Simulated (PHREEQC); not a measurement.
Part of a PHREEQC output (ion-association model, wateq4f.dat) (species under 1e-09 mol/kgw left out):

```
Initial solution 1.

-----------------------------Solution composition------------------------------

	Elements           Molality       Moles

	Na                5.800e-03   5.800e-03
	P                 2.900e-03   2.900e-03
	Tma               9.500e-03   9.500e-03

----------------------------Description of solution----------------------------

                                       pH  =  11.860      Charge balance
                                       pe  =   4.000
                        Activity of water  =   1.000
                 Ionic strength (mol/kgw)  =   2.044e-02
                       Mass of water (kg)  =   1.000e+00
                 Total alkalinity (eq/kg)  =   1.240e-02
                       Temperature (°C)  =  25.00
                  Electrical balance (eq)  =  -1.006e-14
 Percent error, 100*(Cat-|An|)/(Cat+|An|)  =  -0.00
                               Iterations  =  10
                                  Total H  = 1.110226e+02
                                  Total O  = 5.552619e+01

----------------------------Distribution of species----------------------------

                                               Log       Log       Log    mole V
   Species          Molality    Activity  Molality  Activity     Gamma  cm³/mol

   OH-             8.368e-03   7.245e-03    -2.077    -2.140    -0.063     (0)
   H2O             5.551e+01   9.995e-01     1.744    -0.000     0.000     18.07
Na            5.800e-03
   Na+             5.789e-03   5.043e-03    -2.237    -2.297    -0.060     (0)
   NaHPO4-         1.147e-05   1.003e-05    -4.941    -4.999    -0.058     (0)
P             2.900e-03
   HPO4-2          1.757e-03   1.020e-03    -2.755    -2.991    -0.236     (0)
   PO4-3           1.132e-03   3.329e-04    -2.946    -3.478    -0.531     (0)
   NaHPO4-         1.147e-05   1.003e-05    -4.941    -4.999    -0.058     (0)
   H2PO4-          2.594e-08   2.269e-08    -7.586    -7.644    -0.058     (0)
Tma           9.500e-03
   Tma+            9.500e-03   8.248e-03    -2.022    -2.084    -0.061     (0)

------------------------------Saturation indices-------------------------------

  Phase               SI** log IAP   log K(298 K,   1 atm)

  H2(g)           -31.72    -34.87   -3.15  H2
  H2O(g)           -1.51     -0.00    1.51  H2O
  O2(g)           -19.75    -22.64   -2.89  O2

**For a gas, SI = log10(fugacity). Fugacity = pressure * phi / 1 atm.
  For ideal gases, phi = 1.
```

Problem. What share of the P does its main species hold, and what mean charge does dissolved P carry?

Solution. HPO4-2 holds 61 % of the P; over all its species the charge per P is -2.39.

No solid was allowed to form. Complexes and solids missing from the database can't appear. (CH3)4N+ isn't in the database: it is added as a free cation with an ion size of 4 Å. H3PO4, which wateq4f.dat lacks, is added to it with the constant of phreeqc.dat. Rows of some solids may be left out of the saturation table. The pe isn't typed and stays at its default of 4, so the indices of metals, sulfur and redox gases mean little.
